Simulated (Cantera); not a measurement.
Feed: 1 mol Fe2O3, a varied amount of SO2, 1.7 mol H2O, held at 1 atm.

Method: chemical equilibrium by Gibbs-energy minimisation in Cantera with the NASA 1993 tables (ideal gas, pure condensed phases). Candidate condensed phases: Fe, FeO, Fe(OH)2, Fe(OH)3, FeS, FeSO4, FeS2, Fe2O3, Fe2(SO4)3, Fe3O4, H2O, H2SO4, S; 22 gas species. Mutual solubility and eutectic melting of coexisting phases are not modelled. The numbers say what is thermodynamically allowed, not how fast it happens.

**Question.** What condenses at these points (T in K, n(SO2) in mol): (973, 0.25); (1198, 0.5); (1198, 0.5); (1248, 0.33); (1298, 0.68)?

**Answer.** 
```
T (K)  n(SO2) in mol  condensed phases  Fe condensed (%)
-----  -------------  ----------------  ----------------
973             0.25             Fe2O3             100.0
1198             0.5     Fe2O3 + Fe3O4             100.0
1198             0.5     Fe2O3 + Fe3O4             100.0
1248            0.33     Fe2O3 + Fe3O4             100.0
1298            0.68     Fe2O3 + Fe3O4             100.0
```
